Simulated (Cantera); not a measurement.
A closed system holds: 1 mol SiH₂Cl₂, a varied amount of NO, 3.2 mol N₂, held at 4.10 mbar.

Method: chemical equilibrium by Gibbs-energy minimisation in Cantera with the NASA 1993 tables (ideal gas, pure condensed phases). Candidate condensed phases: H₂O, NH₄Cl, Si, SiO₂, Si₂N₂O, Si₃N₄; 47 gas species. Mutual solubility and eutectic melting of coexisting phases are not modelled. The tables' values for SiCl₃ are old estimates. The tables hold silica as quartz up to 1696 K and as liquid above; real silica turns to tridymite and cristobalite and melts near 1996 K. Equilibrium is a limit: real reactors are often held back by kinetics, nucleation or transport.

Stable condensed phases, one row left out:

```
T in °C \ n(NO) in mol
          0.4 0.73  1.1  1.4  1.7  2.1  2.4  2.7  3.1  3.4  3.8  4.1  4.4
   1802     A    A    B    B    B    B    B    B    B    B    B    B    B
   1702     A    A    B    B    B    B    B    B    B    B    B    B    B
   1602     A    A    B    B    B    B    B    B    B    B    B    B    B
   1402     C    A    B    B    B    B    B    B    B    B    B    B    B
   1302     C    D    D    D    B    B    B    B    B    B    B    B    B
   1202     C    D    D    D    D    B    B    B    B    B    B    B    B
   1102     C    D    D    D    D    B    B    B    B    B    B    B    B
   1002     E    D    D    D    D    B    B    B    B    B    B    B    B
    902     E    D    D    D    D    B    B    B    B    B    B    B    B
    802     E    D    D    D    D    B    B    B    B    B    B    B    B
```

A: gas only; B: SiO₂; C: Si₂N₂O; D: SiO₂ + Si₂N₂O; E: Si₂N₂O + Si₃N₄.

Give the row for 1502 °C.

0.4: gas only; 0.73: gas only; 1.1: SiO₂; 1.4: SiO₂; 1.7: SiO₂; 2.1: SiO₂; 2.4: SiO₂; 2.7: SiO₂; 3.1: SiO₂; 3.4: SiO₂; 3.8: SiO₂; 4.1: SiO₂; 4.4: SiO₂.
